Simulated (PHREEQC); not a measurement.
A made-up water analysis in mg/kgw, 25 °C, pH 8.47:

| constituent | mg/kgw |
|---|---|
| Na | 2980 |
| K | 500 |
| Ca | 329 |
| Mg | 355 |
| Cl | 6420 |
| S(6) as SO4 | 339 |
| Alkalinity as HCO3 | 10.1 |
| Ba | 2.75 |

Valence states are taken as typed.

Computed with PHREEQC (Pitzer model, pitzer.dat).

No solid was allowed to form.

Task: Order these C species by the share of C that they hold, largest first: CO2, HCO3-, MgCO3, CO3-2.

Result: HCO3- (91 %), CO3-2 (4.8 %), MgCO3 (3.7 %), CO2 (0.51 %)

The pH is 8.47 and the ionic strength 0.214 mol/kgw. Examples of supersaturated solids here: Barite. Others may be too.
